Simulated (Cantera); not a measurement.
Cantera with NASA thermochemical tables; ideal gases at 1 bar, condensed phases pure. Values are per mole of reaction as written; species without (g) are pure solids or liquids, kept so even where they would boil at 1 bar.

### Question
Between 675 and 1575 K, where is each reaction favourable under standard conditions?
- KOH + H(g) = K(g) + H2O(g)

### Answer
- KOH + H(g) = K(g) + H2O(g): ΔG° is -43 kJ at 675 K and -113 kJ at 1575 K; it stays negative (K > 1). ΔH° is -12 kJ and ΔS° 64 J/K at 1575 K.
